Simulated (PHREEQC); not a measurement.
Consider water at 25 °C with 0.0036 mol/kgw CdCl2, 0.0082 mol/kgw CuCl2, 5.1e-05 mol/kgw HCl and 8.9e-05 mol/kgw NaCl. Closed to the air; pH follows from the charge balance.

The numbers come from PHREEQC with the ion-association model, wateq4f.dat.

Task: Give the saturation index SI = log(IAP/K) of Tenorite (CuO), CdOHCl (CdOHCl), Atacamite (Cu2(OH)3Cl), Cu(OH)2 (Cu(OH)2), before anything precipitates. Which could form?

Result: Tenorite -1.33; CdOHCl -3.99; Atacamite -0.83; Cu(OH)2 -2.35. All of them are undersaturated. (pH 4.33.)
